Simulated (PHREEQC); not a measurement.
Consider water at 20 °C with 0.094 mol/kgw H2SO4, 0.0012 mol/kgw CaCl2 and 0.3 mol/kgw MgCl2. Closed to the air; pH follows from the charge balance.

All values are PHREEQC results (ion-association model, wateq4f.dat), not measurements.

Each row changes one thing in this solution. Precipitation was switched off in this run.

| case | pH | ionic strength (mol/kgw) | Mg+2 (mol/kgw) | SI of Brucite (Mg(OH)2) |
|---|---|---|---|---|
| as made | 0.96 | 0.961 | 0.265 | -16.37 |
| temperature from 20 to 40 °C | 0.97 | 0.946 | 0.262 | -15.09 |
| CaCl2 replaced by NiCl2 at the same molality | 0.96 | 0.960 | 0.265 | -16.37 |
| diluted 100-fold with water | 2.78 | 0.0110 | 0.00282 | -14.34 |
| MgCl2 replaced by MgSO4 at the same molality | 1.34 | 0.600 | ___ | -15.89 |
| temperature from 20 to 5 °C | 0.96 | 0.977 | 0.268 | -17.45 |
| H2SO4 left out | 6.32 | 0.904 | 0.300 | ___ |
| H2SO4 from 0.094 to 0.0846 mol/kgw | 1.00 | ___ | ___ | ___ |
| 0.074 mol/kgw NH4Br added | 0.96 | 1.04 | 0.266 | -16.37 |

Q: Complete the blanks.

A: 
- MgCl2 replaced by MgSO4 at the same molality, Mg+2 (mol/kgw): 0.143
- H2SO4 left out, SI of Brucite (Mg(OH)2): -5.60
- H2SO4 from 0.094 to 0.0846 mol/kgw, ionic strength (mol/kgw): 0.953
- H2SO4 from 0.094 to 0.0846 mol/kgw, Mg+2 (mol/kgw): 0.267
- H2SO4 from 0.094 to 0.0846 mol/kgw, SI of Brucite (Mg(OH)2): -16.29

The ionic strength passes 0.7 mol/kgw, the rough limit of the ion-association models, in as made; temperature from 20 to 40 °C; CaCl2 replaced by NiCl2 at the same molality; temperature from 20 to 5 °C; H2SO4 left out; H2SO4 from 0.094 to 0.0846 mol/kgw; 0.074 mol/kgw NH4Br added. Complexes and solids missing from the database can't appear. At this temperature some constants are extrapolated from 25 °C, and those without enthalpy data are left unchanged.
